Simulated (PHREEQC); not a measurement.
Part of a PHREEQC output (ion-association model, phreeqc.dat) (species under 1e-09 mol/kgw left out):

```
Initial solution 1.

-----------------------------Solution composition------------------------------

	Elements           Molality       Moles

	Cl                4.500e-04   4.500e-04
	K                 4.500e-04   4.500e-04
	Na                9.600e-02   9.600e-02
	P                 5.000e-02   5.000e-02

----------------------------Description of solution----------------------------

                                       pH  =   7.885      Charge balance
                                       pe  =   4.000
    Specific Conductance (µS/cm,  25°C)  = 6930
                        Density (g/cm³)  =   1.00355
                               Volume (L)  =   1.00348
                        Activity of water  =   0.998
                 Ionic strength (mol/kgw)  =   1.371e-01
                       Mass of water (kg)  =   1.000e+00
                 Total alkalinity (eq/kg)  =   4.600e-02
                       Temperature (°C)  =  25.00
                  Electrical balance (eq)  =   4.141e-16
 Percent error, 100*(Cat-|An|)/(Cat+|An|)  =   0.00
                               Iterations  =  11
                                  Total H  = 1.110664e+02
                                  Total O  = 5.570622e+01

----------------------------Distribution of species----------------------------

                                               Log       Log       Log    mole V
   Species          Molality    Activity  Molality  Activity     Gamma  cm³/mol

   OH-             1.051e-06   7.746e-07    -5.978    -6.111    -0.132     -3.64
   H+              1.604e-08   1.304e-08    -7.795    -7.885    -0.090      0.00
   H2O             5.551e+01   9.975e-01     1.744    -0.001     0.000     18.07
Cl            4.500e-04
   Cl-             4.500e-04   3.346e-04    -3.347    -3.475    -0.129     18.39
K             4.500e-04
   K+              4.379e-04   3.243e-04    -3.359    -3.489    -0.130      9.28
   KHPO4-          1.207e-05   9.286e-06    -4.918    -5.032    -0.114     38.59
Na            9.600e-02
   Na+             9.333e-02   7.163e-02    -1.030    -1.145    -0.115     -1.03
   NaHPO4-         2.666e-03   2.051e-03    -2.574    -2.688    -0.114     43.36
P             5.000e-02
   HPO4-2          4.331e-02   1.468e-02    -1.363    -1.833    -0.470      7.99
   H2PO4-          4.008e-03   3.083e-03    -2.397    -2.511    -0.114     33.68
   NaHPO4-         2.666e-03   2.051e-03    -2.574    -2.688    -0.114     43.36
   KHPO4-          1.207e-05   9.286e-06    -4.918    -5.032    -0.114     38.59
   PO4-3           7.064e-06   5.078e-07    -5.151    -6.294    -1.143    -20.50
   H3PO4           5.733e-09   5.917e-09    -8.242    -8.228     0.014     47.41

------------------------------Saturation indices-------------------------------

  Phase               SI** log IAP   log K(298 K,   1 atm)

  H2(g)           -23.82    -26.92   -3.10  H2
  H2O(g)           -1.50     -0.00    1.50  H2O
  Halite           -6.19     -4.62    1.57  NaCl
  O2(g)           -35.65    -38.54   -2.89  O2
  Sylvite          -7.86     -6.96    0.90  KCl

**For a gas, SI = log10(fugacity). Fugacity = pressure * phi / 1 atm.
  For ideal gases, phi = 1.
```

Q: What share of the K does its main species hold, and what mean charge does dissolved K carry?

A: K+ holds 97 % of the K; over all its species the charge per K is 0.95.

No solid was allowed to form. Rows of some solids may be left out of the saturation table. The pe isn't typed and stays at its default of 4, so the indices of metals, sulfur and redox gases mean little.
